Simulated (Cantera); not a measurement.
## Premixed flame

A freely propagating, adiabatic, planar premixed flame of 4.79 % C₂H₄, 20.0 % O₂, 75.2 % N₂, equivalence ratio 0.72, unburnt at 650 K and 110000 Pa; mixture-averaged transport, grid criteria slope 0.08 and curve 0.16, no radiation.

Cantera simulation using GRI-Mech 3.0 (53 species, 325 reactions); the numbers are that mechanism's predictions, not measurements. GRI-Mech 3.0 was tuned for natural gas; its chemistry of ethylene as a main component is partial and can be far from experiment. Burning velocities carry a grid error of a few per cent, more on coarse grids.

```csv
z (mm),T (K),u (m/s),x C₂H₄,x O₂,x CH₂CO,x O,x HCO,x CO
-0.751,650,2.24,0.0479,0.200,<1e-8,<1e-8,<1e-8,4.49e-7
-0.501,650,2.24,0.0479,0.200,4.12e-8,<1e-8,<1e-8,1.12e-5
-0.376,651,2.25,0.0478,0.199,2.48e-7,<1e-8,<1e-8,5.13e-5
-0.250,661,2.29,0.0476,0.198,4.33e-6,5.13e-8,1.06e-8,0.000480
-0.125,825,2.88,0.0420,0.185,0.000252,7.58e-6,2.35e-6,0.00863
-0.0626,1158,4.09,0.0271,0.155,0.00146,0.000135,3.69e-5,0.0281
0,1532,5.49,0.00811,0.117,0.00223,0.00118,9.49e-5,0.0526
0.0626,1728,6.22,0.000769,0.0914,0.000776,0.00442,4.07e-5,0.0604
0.125,1789,6.43,2.83e-5,0.0799,0.000101,0.00769,4.39e-6,0.0540
0.250,1850,6.61,2.78e-8,0.0712,8.31e-7,0.00970,9.12e-8,0.0401
0.501,1934,6.86,<1e-8,0.0652,<1e-8,0.00944,3.83e-8,0.0270
1.00,2029,7.15,<1e-8,0.0619,<1e-8,0.00737,1.80e-8,0.0198
2.00,2123,7.43,<1e-8,0.0597,<1e-8,0.00478,<1e-8,0.0147
```
x: mole fraction of selected species; z is measured from the peak of heat release.

- laminar burning velocity: 224 cm/s
- thermal thickness: 0.250 mm
- peak x(CH₂CO): 0.00234
- peak x(O): 0.00985
- peak x(HCO): 9.49e-5
- peak x(CO): 0.0605
